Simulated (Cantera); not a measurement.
A perfectly stirred reactor is fed with C2H4 : O2 : N2 = 0.0027 : 0.0023 : 1 (molar parts), equivalence ratio 3.5, at 12800 Torr; it is held at 1098 K, and followed from long to short residence time.

Computed with Cantera and GRI-Mech 3.0 (53 species, 325 reactions). GRI-Mech 3.0 was tuned for natural gas; its chemistry of ethylene as a main component is partial and can be far from experiment. The pressure lies above the range GRI-Mech 3.0 was tuned for (to about 10 atm).

Task: What does this change do: temperature 1098 to 1148 K?

Result: 
```
quantity                  before     after
----------------------  --------  --------
x(C2H4) at τ = 4.20 s   0.000647  0.000508
x(O2) at τ = 4.20 s      4.11e-5   3.78e-5
x(H2) at τ = 4.20 s      0.00144   0.00167
x(CH3) at τ = 4.20 s     1.95e-7   2.20e-7
x(CH2) at τ = 4.20 s    3.47e-11  6.64e-11
x(C2H4) at τ = 68.0 ms   0.00120   0.00103
x(O2) at τ = 68.0 ms    0.000350  0.000299
x(H2) at τ = 68.0 ms    0.000927   0.00117
x(CH3) at τ = 68.0 ms    9.84e-7   1.20e-6
x(CH2) at τ = 68.0 ms   4.94e-10  9.84e-10
```

Task: What does this change do: C2H4 0.0027 to 0.0098 parts?

Result: 
```csv
quantity,before,after
x(C2H4) at τ = 4.20 s,0.000647,0.00521
x(O2) at τ = 4.20 s,4.11e-5,1.32e-5
x(H2) at τ = 4.20 s,0.00144,0.00235
x(CH3) at τ = 4.20 s,1.95e-7,2.14e-7
x(CH2) at τ = 4.20 s,3.47e-11,4.05e-11
x(C2H4) at τ = 68.0 ms,0.00120,0.00672
x(O2) at τ = 68.0 ms,0.000350,0.000141
x(H2) at τ = 68.0 ms,0.000927,0.00172
x(CH3) at τ = 68.0 ms,9.84e-7,1.37e-6
x(CH2) at τ = 68.0 ms,4.94e-10,6.94e-10
```
GRI-Mech 3.0 stops at C3 and has no aromatics, soot or wall deposition, so with more carbon than oxygen in the feed, carbon stays in small species such as C2H2 where larger ones or solid carbon would form.

Task: What does this change do: temperature 1098 to 973 K?

Result: 
```csv
quantity,before,after
x(C2H4) at τ = 4.20 s,0.000647,0.00108
x(O2) at τ = 4.20 s,4.11e-5,4.80e-5
x(H2) at τ = 4.20 s,0.00144,0.000725
x(CH3) at τ = 4.20 s,1.95e-7,9.83e-8
x(CH2) at τ = 4.20 s,3.47e-11,5.24e-12
x(C2H4) at τ = 68.0 ms,0.00120,0.00147
x(O2) at τ = 68.0 ms,0.000350,0.000386
x(H2) at τ = 68.0 ms,0.000927,0.000399
x(CH3) at τ = 68.0 ms,9.84e-7,4.05e-7
x(CH2) at τ = 68.0 ms,4.94e-10,1.93e-10
```
